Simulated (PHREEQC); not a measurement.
## Alkaline etch or developer

A solution holds 170 mmol/kgw NH3 and 0.076 mmol/kgw NaAlO2, at 35 °C. Closed to the air; pH follows from the charge balance.

Model: ion-association model, wateq4f.dat, run in PHREEQC.

Q: Give the saturation index SI = log(IAP/K) of Boehmite (AlOOH), Gibbsite (Al(OH)3), Al(OH)3(a) (Al(OH)3), before anything precipitates. Which could form?

A: Boehmite -1.32; Gibbsite -0.98; Al(OH)3(a) -3.58. All of them are undersaturated. (pH 10.93.)
